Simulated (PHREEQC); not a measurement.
Predominance of Fe at 25 °C: total Fe 0.0004 mol/kgw, in an inert sodium salt; pH is set by adding NaOH or an inert acid, and the ionic strength runs from 0.0024 to 0.14 mol/kgw over the map. No CO2 enters from the air. The second axis is pe, inside the stability field of water, with full redox equilibrium. Only these solids could form: Goethite, Magnetite.  Each point names the form that holds most of the Fe.

All values are PHREEQC results (ion-association model, wateq4f.dat), not measurements.

Problem. Which form predominates at each of these points? (1) pH 11, pe -8.5 (Eh -0.50 V); (2) pH 8, pe -5.5 (Eh -0.33 V); (3) pH 1, pe 2 (Eh 0.12 V); (4) pH 1, pe 8 (Eh 0.47 V).

Solution. (1) Magnetite (solid); (2) Magnetite (solid); (3) Fe+2; (4) Fe+2.

Phases and species missing from the database can't appear, and slow reactions may keep a real system off this map.  Solid Fe(OH)2 and iron metal are not in the database.
